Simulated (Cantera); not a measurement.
A perfectly stirred reactor is fed with 4.59 % C₂H₆, 20.1 % O₂, 75.3 % N₂, equivalence ratio 0.80, at 9.38 atm; it is adiabatic with a 725 K inlet, and is followed from long to short residence time, starting on the burning branch (τ in s: 0.22, 0.09, 0.037, 0.015, 0.0063, 0.0026, 0.0011, 0.00044, 0.00018, 7.4e-05, 3e-05, 1.2e-05).

Cantera simulation using GRI-Mech 3.0 (53 species, 325 reactions); the numbers are that mechanism's predictions, not measurements.

x: mole fraction; the columns are a selection and need not sum to one.

| τ (s) | T (K) | x C₂H₆ | x O₂ | x CH₂CO | x OH | x HCO |
|---|---|---|---|---|---|---|
| 0.22 | 2340 | 1.19e-8 | 0.0366 | 7.77e-9 | 0.00359 | ___ |
| 0.090 | 2341 | 2.87e-8 | 0.0370 | 1.90e-8 | 0.00363 | ___ |
| 0.037 | 2343 | 6.88e-8 | 0.0376 | 4.62e-8 | 0.00368 | ___ |
| 0.015 | 2344 | 1.66e-7 | 0.0383 | 1.14e-7 | 0.00377 | ___ |
| 0.0063 | 2344 | 3.88e-7 | 0.0390 | 2.74e-7 | 0.00390 | ___ |
| 0.0026 | 2340 | 9.13e-7 | 0.0396 | 6.79e-7 | 0.00413 | ___ |
| 0.0011 | 2330 | 2.06e-6 | 0.0402 | 1.66e-6 | 0.00452 | ___ |
| 0.00044 | 2309 | 4.79e-6 | 0.0413 | 4.30e-6 | 0.00518 | ___ |
| 0.00018 | 2275 | 1.06e-5 | 0.0429 | 1.05e-5 | 0.00602 | ___ |
| 7.4e-5 | 2224 | 2.35e-5 | 0.0454 | 2.40e-5 | 0.00681 | ___ |
| 3.0e-5 | 2152 | 5.50e-5 | 0.0494 | 5.31e-5 | 0.00720 | ___ |
| 1.2e-5 | 2040 | 0.000162 | 0.0577 | 0.000132 | 0.00627 | ___ |

What belongs in the gaps?


- 0.22, x HCO: 1.11e-9
- 0.090, x HCO: 2.21e-9
- 0.037, x HCO: 4.87e-9
- 0.015, x HCO: 1.15e-8
- 0.0063, x HCO: 2.70e-8
- 0.0026, x HCO: 6.48e-8
- 0.0011, x HCO: 1.52e-7
- 0.00044, x HCO: 3.75e-7
- 0.00018, x HCO: 9.19e-7
- 7.4e-5, x HCO: 2.29e-6
- 3.0e-5, x HCO: 5.87e-6
- 1.2e-5, x HCO: 1.55e-5
